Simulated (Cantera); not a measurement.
An adiabatic, constant-volume homogeneous reactor starts with C₂H₄ : O₂ : N₂ = 1 : 4.69 : 14.1 (molar parts), equivalence ratio 0.64, at 1000 K and 10.0 bar. Integrator tolerance rtol = 1e-08.

Cantera simulation using GRI-Mech 3.0 (53 species, 325 reactions); the numbers are that mechanism's predictions, not measurements. GRI-Mech 3.0 was tuned for natural gas; its chemistry of ethylene as a main component is partial and can be far from experiment.

Q: What does this change do: C2H4 1 to 1.5 parts?

A: 
```
quantity                                                            before                                    after
---------------------------------  ---------------------------------------  ---------------------------------------
time of steepest temperature rise                                  60.0 ms                                  59.1 ms
temperature at 0.200 s                                              2859 K                                   3169 K
equilibrium temperature                                             2859 K                                   3169 K
x(C₂H₄) at 0.200 s                   <1e-12 (gas-phase equilibrium <1e-12)    <1e-12 (gas-phase equilibrium <1e-12)
x(O₂) at 0.200 s                     0.0751 (gas-phase equilibrium 0.0751)    0.0257 (gas-phase equilibrium 0.0257)
x(H₂) at 0.200 s                   0.00170 (gas-phase equilibrium 0.00170)  0.00996 (gas-phase equilibrium 0.00996)
x(O) at 0.200 s                    0.00349 (gas-phase equilibrium 0.00349)  0.00549 (gas-phase equilibrium 0.00549)
x(HCO) at 0.200 s                  2.32e-8 (gas-phase equilibrium 2.32e-8)  5.37e-7 (gas-phase equilibrium 5.37e-7)
x(CH₂CO) at 0.200 s                  <1e-12 (gas-phase equilibrium <1e-12)    <1e-12 (gas-phase equilibrium <1e-12)
x(CO) at 0.200 s                     0.0116 (gas-phase equilibrium 0.0116)    0.0555 (gas-phase equilibrium 0.0555)
```
Above 3000 K some thermodynamic fits are extrapolated.

Q: What does this change do: 1.6 parts H2 added?

A: 
```tsv
quantity	before	after
time of steepest temperature rise	60.0 ms	9.30 ms
temperature at 0.200 s	2859 K	3060 K
equilibrium temperature	2859 K	3060 K
x(C₂H₄) at 0.200 s	<1e-12 (gas-phase equilibrium <1e-12)	<1e-12 (gas-phase equilibrium <1e-12)
x(O₂) at 0.200 s	0.0751 (gas-phase equilibrium 0.0751)	0.0411 (gas-phase equilibrium 0.0411)
x(H₂) at 0.200 s	0.00170 (gas-phase equilibrium 0.00170)	0.00744 (gas-phase equilibrium 0.00744)
x(O) at 0.200 s	0.00349 (gas-phase equilibrium 0.00349)	0.00514 (gas-phase equilibrium 0.00514)
x(HCO) at 0.200 s	2.32e-8 (gas-phase equilibrium 2.32e-8)	1.67e-7 (gas-phase equilibrium 1.67e-7)
x(CH₂CO) at 0.200 s	<1e-12 (gas-phase equilibrium <1e-12)	<1e-12 (gas-phase equilibrium <1e-12)
x(CO) at 0.200 s	0.0116 (gas-phase equilibrium 0.0116)	0.0256 (gas-phase equilibrium 0.0256)
```
Above 3000 K some thermodynamic fits are extrapolated.
